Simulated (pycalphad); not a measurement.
An equivalent pycalphad script:

```python
from pycalphad import Database, equilibrium, calculate, variables as v
import numpy as np
db = Database('COST507.tdb')
comps = ['TI', 'SI', 'VA']
phases = ['BCC_A2', 'DIAMOND_A4', 'HCP_A3', 'LIQUID', 'SI2TI', 'SI3TI5', 'SI4TI5', 'SITI', 'SITI3']
eq = equilibrium(db, comps, phases, {v.X('SI'): 0.543, v.T: np.arange(2600, 499, -40), v.P: 101325, v.N: 1}, output=['HM', 'SM'])
```

All values are pycalphad results on the COST 507 light-alloy database (1999) (1 atm), not direct measurements. The data set is of 1999 and partly superseded. Phase fractions are per mole of atoms. Diffusion is slow at the low end, where real alloys seldom reach equilibrium.

Results at three of the temperatures:

```
T = 2240.00 K, P = 101325 Pa, N = 1 mol of atoms
G = -198176 J/mol, H = 30496 J/mol, S = 102.09 J/(mol K)  (SER reference)
chemical potentials (J/mol): Ti -234236, Si -167827
phase             fraction      x(Ti)      x(Si)
LIQUID              1.0000     0.4570     0.5430
```

```
T = 1320.00 K, P = 101325 Pa, N = 1 mol of atoms
G = -124476 J/mol, H = -44215 J/mol, S = 60.80 J/(mol K)  (SER reference)
chemical potentials (J/mol): Ti -188227, Si -70821
phase             fraction      x(Ti)      x(Si)
SITI                0.7420     0.5000     0.5000
SI2TI               0.2580     0.3333     0.6667
```

```
T = 1240.00 K, P = 101325 Pa, N = 1 mol of atoms
G = -119689 J/mol, H = -46714 J/mol, S = 58.85 J/(mol K)  (SER reference)
chemical potentials (J/mol): Ti -183176, Si -66257
phase             fraction      x(Ti)      x(Si)
SITI                0.7420     0.5000     0.5000
SI2TI               0.2580     0.3333     0.6667
```

Changes of the phase set, refined by bisection:

```tsv
T (°C)	phases above	phases below
1803.8	LIQUID	LIQUID + SI4TI5
1570 ± 1	LIQUID + SI4TI5	LIQUID + SITI
1474.2	LIQUID + SITI	SI2TI + SITI
```

Database names, with the compositions (at.%) that they take in these runs: SI4TI5: Ti 56 Si 44; SITI: Ti 50 Si 50; SI2TI: Si 67 Ti 33.
